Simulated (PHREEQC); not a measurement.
Na2CO3 is added in steps, without added water, to 1 kg of water holding 0.071 mol/kgw NaH2PO4, 0.0019 mol/kgw KOH and 0.071 mol/kgw KCl, at 25 °C. Oxygen is held at 0.21 atm. No CO2 enters from the air. Solids allowed: Halite, Nahcolite, Natron. Others were left out.

Base run: PHREEQC, ion-association model, wateq4f.dat. Each further column changes one thing. The table gives HPO4-2 (mol/kgw).

```json
[
 {"Na2CO3 added (mol)": "0", "base": "0.00179", "database phreeqc.dat": "0.00179", "Debye-Hückel limiting law": "0.00188", "all activity coefficients set to 1": "0.00151", "Davies equation for every ion": "0.00178"},
 {"Na2CO3 added (mol)": "0.0091", "base": "0.0141", "database phreeqc.dat": "0.0141", "Debye-Hückel limiting law": "0.0155", "all activity coefficients set to 1": "0.0112", "Davies equation for every ion": "0.0140"},
 {"Na2CO3 added (mol)": "0.02048", "base": "0.0257", "database phreeqc.dat": "0.0256", "Debye-Hückel limiting law": "0.0287", "all activity coefficients set to 1": "0.0200", "Davies equation for every ion": "0.0254"},
 {"Na2CO3 added (mol)": "0.02958", "base": "0.0337", "database phreeqc.dat": "0.0337", "Debye-Hückel limiting law": "0.0378", "all activity coefficients set to 1": "0.0261", "Davies equation for every ion": "0.0333"},
 {"Na2CO3 added (mol)": "0.04095", "base": "0.0428", "database phreeqc.dat": "0.0428", "Debye-Hückel limiting law": "0.0480", "all activity coefficients set to 1": "0.0329", "Davies equation for every ion": "0.0422"},
 {"Na2CO3 added (mol)": "0.05005", "base": "0.0495", "database phreeqc.dat": "0.0495", "Debye-Hückel limiting law": "0.0552", "all activity coefficients set to 1": "0.0378", "Davies equation for every ion": "0.0487"},
 {"Na2CO3 added (mol)": "0.06143", "base": "0.0572", "database phreeqc.dat": "0.0572", "Debye-Hückel limiting law": "0.0632", "all activity coefficients set to 1": "0.0433", "Davies equation for every ion": "0.0562"},
 {"Na2CO3 added (mol)": "0.07053", "base": "0.0614", "database phreeqc.dat": "0.0613", "Debye-Hückel limiting law": "0.0674", "all activity coefficients set to 1": "0.0460", "Davies equation for every ion": "0.0602"},
 {"Na2CO3 added (mol)": "0.0819", "base": "0.0620", "database phreeqc.dat": "0.0619", "Debye-Hückel limiting law": "0.0680", "all activity coefficients set to 1": "0.0462", "Davies equation for every ion": "0.0607"},
 {"Na2CO3 added (mol)": "0.091", "base": "0.0619", "database phreeqc.dat": "0.0618", "Debye-Hückel limiting law": "0.0679", "all activity coefficients set to 1": "0.0458", "Davies equation for every ion": "0.0605"}
]
```

H3PO4, which wateq4f.dat lacks, is added to it with the constant of phreeqc.dat.  phreeqc.dat and wateq4f.dat share most of their constants, so their agreement is no independent check. Solids allowed in the column 'database phreeqc.dat': Halite, Sylvite.
